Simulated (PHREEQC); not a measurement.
PHREEQC input (ion-association model, wateq4f.dat):

```
SOLUTION 1
  temp 10
  units mmol/kgw
  pH 7 charge
  S(6) 21
  K 21
  Cl 6.32
  Zn 2.1
  Fe(3) 0.14
END
```

Output (species under 1e-12 mol/kgw left out):

```
Initial solution 1.

-----------------------------Solution composition------------------------------

	Elements           Molality       Moles

	Cl                6.320e-03   6.320e-03
	Fe(3)             1.400e-04   1.400e-04
	K                 2.100e-02   2.100e-02
	S(6)              2.100e-02   2.100e-02
	Zn                2.100e-03   2.100e-03

----------------------------Description of solution----------------------------

                                       pH  =   1.868      Charge balance
                                       pe  =   4.000
                        Activity of water  =   0.999
                 Ionic strength (mol/kgw)  =   5.286e-02
                       Mass of water (kg)  =   1.000e+00
                 Total alkalinity (eq/kg)  =  -2.298e-02
                       Temperature (°C)  =  10.00
                  Electrical balance (eq)  =   1.484e-14
 Percent error, 100*(Cat-|An|)/(Cat+|An|)  =   0.00
                               Iterations  =  13
                                  Total H  = 1.110351e+02
                                  Total O  = 5.559022e+01

----------------------------Distribution of species----------------------------

                                               Log       Log       Log    mole V
   Species          Molality    Activity  Molality  Activity     Gamma  cm³/mol

   H+              1.586e-02   1.355e-02    -1.800    -1.868    -0.068      0.00
   H2O             5.551e+01   9.989e-01     1.744    -0.000     0.000     18.02
Cl            6.320e-03
   Cl-             6.314e-03   5.134e-03    -2.200    -2.290    -0.090     (0)
   ZnCl+           5.205e-06   4.250e-06    -5.284    -5.372    -0.088     (0)
   FeCl+2          4.103e-07   1.906e-07    -6.387    -6.720    -0.333     (0)
   ZnCl2           2.118e-08   2.144e-08    -7.674    -7.669     0.005     (0)
   FeCl2+          8.773e-09   7.210e-09    -8.057    -8.142    -0.085     (0)
   ZnCl3-          1.376e-10   1.123e-10    -9.861    -9.949    -0.088     (0)
   ZnOHCl          7.640e-12   7.734e-12   -11.117   -11.112     0.005     (0)
   FeCl3           3.657e-12   3.702e-12   -11.437   -11.432     0.005     (0)
Fe(3)         1.400e-04
   FeSO4+          1.098e-04   9.061e-05    -3.960    -4.043    -0.083     (0)
   Fe(SO4)2-       1.311e-05   1.077e-05    -4.882    -4.968    -0.085     (0)
   Fe+3            8.359e-06   2.028e-06    -5.078    -5.693    -0.615     (0)
   FeHSO4+2        7.528e-06   3.435e-06    -5.123    -5.464    -0.341     (0)
   FeOH+2          8.199e-07   3.808e-07    -6.086    -6.419    -0.333     (0)
   FeCl+2          4.103e-07   1.906e-07    -6.387    -6.720    -0.333     (0)
   FeCl2+          8.773e-09   7.210e-09    -8.057    -8.142    -0.085     (0)
   Fe(OH)2+        6.160e-09   5.106e-09    -8.210    -8.292    -0.081     (0)
   Fe2(OH)2+4      1.729e-10   7.498e-12    -9.762   -11.125    -1.363     (0)
   FeCl3           3.657e-12   3.702e-12   -11.437   -11.432     0.005     (0)
K             2.100e-02
   K+              2.038e-02   1.657e-02    -1.691    -1.781    -0.090     (0)
   KSO4-           6.164e-04   5.110e-04    -3.210    -3.292    -0.081     (0)
S(6)          2.100e-02
   SO4-2           1.250e-02   5.780e-03    -1.903    -2.238    -0.335     (0)
   HSO4-           6.831e-03   5.609e-03    -2.165    -2.251    -0.086     (0)
   ZnSO4           7.316e-04   7.406e-04    -3.136    -3.130     0.005     (0)
   KSO4-           6.164e-04   5.110e-04    -3.210    -3.292    -0.081     (0)
   FeSO4+          1.098e-04   9.061e-05    -3.960    -4.043    -0.083     (0)
   Zn(SO4)2-2      8.611e-05   3.930e-05    -4.065    -4.406    -0.341     (0)
   Fe(SO4)2-       1.311e-05   1.077e-05    -4.882    -4.968    -0.085     (0)
   FeHSO4+2        7.528e-06   3.435e-06    -5.123    -5.464    -0.341     (0)
Zn            2.100e-03
   Zn+2            1.277e-03   6.172e-04    -2.894    -3.210    -0.316     (0)
   ZnSO4           7.316e-04   7.406e-04    -3.136    -3.130     0.005     (0)
   Zn(SO4)2-2      8.611e-05   3.930e-05    -4.065    -4.406    -0.341     (0)
   ZnCl+           5.205e-06   4.250e-06    -5.284    -5.372    -0.088     (0)
   ZnCl2           2.118e-08   2.144e-08    -7.674    -7.669     0.005     (0)
   ZnCl3-          1.376e-10   1.123e-10    -9.861    -9.949    -0.088     (0)
   ZnOH+           1.831e-11   1.505e-11   -10.737   -10.822    -0.085     (0)
   ZnOHCl          7.640e-12   7.734e-12   -11.117   -11.112     0.005     (0)

------------------------------Saturation indices-------------------------------

  Phase               SI** log IAP   log K(283 K,   1 atm)

  Bianchite        -3.69     -5.45   -1.76  ZnSO4:6H2O
  Fe(OH)2.7Cl.3     1.70     -1.34   -3.04  Fe(OH)2.7Cl0.3
  Fe(OH)3(a)       -4.98     -0.09    4.89  Fe(OH)3
  Goethite          0.35     -0.09   -0.44  FeOOH
  Goslarite        -3.36     -5.45   -2.09  ZnSO4:7H2O
  H2(g)           -11.74    -14.82   -3.08  H2
  H2O(g)           -1.92     -0.00    1.92  H2O
  Hematite          2.63     -0.18   -2.81  Fe2O3
  Jarosite-K       -4.14    -12.13   -8.00  KFe3(SO4)2(OH)6
  JarositeH        -8.97    -12.22   -3.25  (H3O)Fe3(SO4)2(OH)6
  Maghemite        -6.57     -0.18    6.39  Fe2O3
  O2(g)           -65.08    -67.84   -2.77  O2
  Zincite(c)      -11.46      0.53   11.99  ZnO
  Zincosite        -9.20     -5.45    3.76  ZnSO4
  Zn(OH)2-a       -11.92      0.53   12.45  Zn(OH)2
  Zn(OH)2-b       -11.22      0.53   11.75  Zn(OH)2
  Zn(OH)2-c       -11.67      0.53   12.20  Zn(OH)2
  Zn(OH)2-e       -10.97      0.53   11.50  Zn(OH)2
  Zn(OH)2-g       -11.18      0.53   11.71  Zn(OH)2
  Zn2(OH)2SO4     -12.42     -4.92    7.50  Zn2(OH)2SO4
  Zn2(OH)3Cl      -18.31     -3.11   15.20  Zn2(OH)3Cl
  Zn3O(SO4)2      -31.80    -10.37   21.43  ZnO:2ZnSO4
  Zn4(OH)6SO4     -32.27     -3.87   28.40  Zn4(OH)6SO4
  Zn5(OH)8Cl2     -44.19     -5.69   38.50  Zn5(OH)8Cl2
  ZnCl2           -15.50     -7.79    7.71  ZnCl2
  ZnMetal         -38.39    -11.21   27.19  Zn
  ZnO(a)          -10.78      0.53   11.31  ZnO
  ZnSO4:H2O        -5.29     -5.45   -0.16  ZnSO4:H2O

**For a gas, SI = log10(fugacity). Fugacity = pressure * phi / 1 atm.
  For ideal gases, phi = 1.
```

No solid was allowed to form. Saturation is exceeded, for instance for Hematite (slow to form), Goethite (slow to form); the values hold only as long as no solid forms. Species that the database lacks are ignored. At this temperature some constants are extrapolated from 25 °C, and those without enthalpy data are left unchanged. Rows of some solids may be left out of the saturation table. The pe isn't typed and stays at its default of 4, so the indices of metals, sulfur and redox gases mean little. Solids whose constants lack an enthalpy keep their 25 °C log K in the table.
